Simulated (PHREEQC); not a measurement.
A PHREEQC input (ion-association model, phreeqc.dat):

```
SOLUTION 1
  temp 26
  units mg/L
  pH 7.14
  pe 12.3
  Na 39.6
  K 0.513
  Ca 456
  Mg 45.4
  Cl 104
  S(6) 806 as SO4
  Alkalinity 556 as HCO3
  Sr 11.2
  Ba 2.75
END
USE solution 1
EQUILIBRIUM_PHASES 1
  Gypsum 0 0
  CO2(g) 2.5 10
END
```

The run finishes without an error or a warning.

Its last state differs from that of the intended input:

```
quantity                     as run  intended
-------------------------  --------  --------
pH                             3.86      8.14
ionic strength (mol/kgw)     0.0387    0.0379
CaHCO3+ (mol/kgw)          0.000496  0.000430
CaCO3 (mol/kgw)             1.89e-8  0.000317
CO2 (mol/kgw)                  2.37  0.000104
CO3-2 (mol/kgw)             5.03e-9   8.58e-5
SI of Celestite (SrSO4)       -0.21     -0.20
SI of Gypsum (CaSO4:2H2O)     -0.37     -0.33
```

Q: One thing in the input isn't as intended. What explains the difference?

A: This is not unique; one that fits is The fault: the CO2 pressure typed with the wrong sign of its logarithm. The line should read `CO2(g) -2.5` where the input has `CO2(g) 2.5`.
